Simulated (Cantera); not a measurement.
Predominance diagram of Fe at 1675 K against the partial pressures of O2 and SO2 (log10, bar). Source: NASA polynomial tables (part measured, part estimated), evaluated in Cantera. Candidates: Fe(δ), FeO(l), FeS(l), Fe2O3(s), Fe3O4(s). Only these pure phases compete in this equilibrium. FeO, FeS: taken at fixed stoichiometry.

```
log p(SO2) \ log p(O2)
        columns: -8, -7.6, -7.3, -6.9, -6.5, -6.2, -5.8, -5.5, -5.1, -4.7, -4.4, -4, -3.6, -3.3, -2.9, -2.5, -2.2, -1.8, -1.5, -1.1, -0.7, -0.4, 0
      0  A B B C C C D D D D D D D D D D D D D D D E E
   -1.6  C C C C C C D D D D D D D D D D D D D D D E E
   -3.2  C C C C C C D D D D D D D D D D D D D D D E E
   -4.9  C C C C C C D D D D D D D D D D D D D D D E E
   -6.5  C C C C C C D D D D D D D D D D D D D D D E E
   -8.1  C C C C C C D D D D D D D D D D D D D D D E E
   -9.8  C C C C C C D D D D D D D D D D D D D D D E E
  -11.4  C C C C C C D D D D D D D D D D D D D D D E E
    -13  C C C C C C D D D D D D D D D D D D D D D E E
```

A: out of reach (another gas would pass 10 bar, or a non-metal would condense); B: FeS(l); C: FeO(l); D: Fe3O4(s); E: Fe2O3(s).
